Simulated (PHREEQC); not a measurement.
Part of a PHREEQC output (ion-association model, phreeqc.dat) (species under 1e-09 mol/kgw left out):

```
Initial solution 1.

-----------------------------Solution composition------------------------------

	Elements           Molality       Moles

	F                 4.652e-02   4.652e-02
	Si                2.800e-05   2.800e-05
	Tma               5.200e-04   5.200e-04

----------------------------Description of solution----------------------------

                                       pH  =   2.257      Charge balance
                                       pe  =   4.000
    Specific Conductance (µS/cm,  20°C)  = 2008
                        Density (g/cm³)  =   0.99868
                               Volume (L)  =   1.00229
                        Activity of water  =   0.999
                 Ionic strength (mol/kgw)  =   6.517e-03
                       Mass of water (kg)  =   1.000e+00
                 Total alkalinity (eq/kg)  =  -4.600e-02
                       Temperature (°C)  =  20.00
                  Electrical balance (eq)  =  -7.501e-16
 Percent error, 100*(Cat-|An|)/(Cat+|An|)  =  -0.00
                               Iterations  =  13
                                  Total H  = 1.110583e+02
                                  Total O  = 5.550622e+01

----------------------------Distribution of species----------------------------

                                               Log       Log       Log    mole V
   Species          Molality    Activity  Molality  Activity     Gamma  cm³/mol

   H+              5.969e-03   5.533e-03    -2.224    -2.257    -0.033      0.00
   H2O             5.551e+01   9.991e-01     1.744    -0.000     0.000     18.05
F             4.652e-02
   HF              3.911e-02   3.917e-02    -1.408    -1.407     0.001     12.26
   F-              5.624e-03   5.160e-03    -2.250    -2.287    -0.037     -1.34
   HF2-            8.094e-04   7.437e-04    -3.092    -3.129    -0.037     21.85
   SiF6-2          2.800e-05   2.009e-05    -4.553    -4.697    -0.144     42.40
Si            2.800e-05
   SiF6-2          2.800e-05   2.009e-05    -4.553    -4.697    -0.144     42.40
Tma           5.200e-04
   Tma+            5.200e-04   4.776e-04    -3.284    -3.321    -0.037     (0)

------------------------------Saturation indices-------------------------------

  Phase               SI** log IAP   log K(293 K,   1 atm)

  Chalcedony       -8.72    -12.33   -3.61  SiO2
  H2(g)           -12.55    -15.64   -3.09  H2
  H2O(g)           -1.63     -0.00    1.63  H2O
  O2(g)           -59.88    -62.74   -2.85  O2
  Quartz           -8.27    -12.33   -4.06  SiO2
  SiO2(a)          -9.58    -12.33   -2.75  SiO2

**For a gas, SI = log10(fugacity). Fugacity = pressure * phi / 1 atm.
  For ideal gases, phi = 1.
```

Question: What share of the F does its main species hold, and what mean charge does dissolved F carry?

Answer: HF holds 84 % of the F; over all its species the charge per F is -0.14.

Precipitation was switched off in this run. (CH3)4N+ isn't in the database: it is added as a free cation with an ion size of 4 Å. SiF6-2 is the database's only silicon fluoride. Rows of some solids may be left out of the saturation table. The pe isn't typed and stays at its default of 4, so the indices of metals, sulfur and redox gases mean little. The printed conductance leaves out ions that have no diffusion coefficient in the database.
